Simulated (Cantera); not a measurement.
A freely propagating, adiabatic, planar premixed flame of 6.23 % C2H4, 19.7 % O2, 74.1 % N2, unburnt at 550 K and 1.00 bar; unity-Lewis-number transport, grid criteria slope 0.08 and curve 0.16, no radiation.

Detailed kinetics in Cantera: GRI-Mech 3.0 (53 species, 325 reactions). GRI-Mech 3.0 was tuned for natural gas; its chemistry of ethylene as a main component is partial and can be far from experiment. Unity Lewis numbers drop preferential diffusion, which matters most where H2 and H carry the flame. Burning velocities carry a grid error of a few per cent, more on coarse grids.

x: mole fraction of selected species; z is measured from the peak of heat release.

```csv
z (mm),T (K),u (m/s),x C2H4,x O2,x HCO,x N2O,x CH2O,x CH3
-0.782,550,1.56,0.0623,0.197,<1e-8,<1e-8,1.88e-7,<1e-8
-0.521,551,1.56,0.0622,0.197,<1e-8,<1e-8,3.24e-6,[?]
-0.391,554,1.57,0.0621,0.196,<1e-8,<1e-8,1.54e-5,[?]
-0.261,577,1.64,0.0609,0.194,<1e-8,<1e-8,0.000111,[?]
-0.130,857,2.45,0.0469,0.167,2.18e-6,1.15e-8,0.000990,[?]
-0.0651,1280,3.73,0.0244,0.123,5.76e-5,3.08e-8,0.00126,0.000569
0,1687,5.03,0.00491,0.0765,0.000114,6.30e-8,0.000451,0.000588
0.0651,1867,5.59,0.000290,0.0519,3.16e-5,1.00e-7,7.55e-5,[?]
0.130,1919,5.74,7.76e-6,0.0430,2.50e-6,1.25e-7,5.33e-6,[?]
0.261,1978,5.90,<1e-8,0.0372,1.37e-7,1.35e-7,2.26e-8,[?]
0.521,2058,6.10,<1e-8,0.0334,8.95e-8,1.37e-7,<1e-8,<1e-8
1.04,2153,6.34,<1e-8,0.0306,5.37e-8,1.52e-7,<1e-8,<1e-8
2.08,2253,6.58,<1e-8,0.0275,2.75e-8,1.77e-7,<1e-8,<1e-8
```

Complete the blanks.


- -0.521, x CH3: 1.69e-8
- -0.391, x CH3: 7.91e-8
- -0.261, x CH3: 5.87e-7
- -0.130, x CH3: 6.46e-5
- 0.0651, x CH3: 9.67e-5
- 0.130, x CH3: 6.05e-6
- 0.261, x CH3: 2.81e-8
